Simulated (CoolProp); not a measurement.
The fluid at 573.34 K and 4.04 MPa flows at 0.66 m/s in a round tube of 2 mm bore and 45 µm roughness, fully developed (64/Re and Nu = 3.66 if laminar; Colebrook and Gnielinski if turbulent). The same conditions are run with several fluids, on thermodynamics alone (safety and materials aside).

Values from CoolProp's reference Helmholtz-energy equation of state of each fluid (n-dodecane: Lemmon 2004; n-decane: Lemmon 2006; m-xylene: Zhou 2012; p-xylene: Zhou 2012; ethylbenzene: Zhou 2012).

Rank n-dodecane, n-decane, m-xylene, p-xylene, ethylbenzene by Reynolds number, highest first.

m-xylene (9420), ethylbenzene (9230), p-xylene (9110), n-decane (6760), n-dodecane (5920)

| fluid | Darcy friction factor | pressure drop (Pa/m) | heat-transfer coefficient (W/(m² K)) | mass flow (kg/h) |
|---|---|---|---|---|
| n-dodecane | 0.0565 | 3230 | 2320 | 3.92 |
| n-decane | 0.0558 | 2940 | 2430 | 3.61 |
| m-xylene | 0.0545 | 3320 | 3080 | 4.17 |
| p-xylene | 0.0546 | 3320 | 3090 | 4.17 |
| ethylbenzene | 0.0546 | 3360 | 3120 | 4.22 |

Transport values come from each fluid's own correlations; those of ethylbenzene are estimates that may be off by 10 % or more.
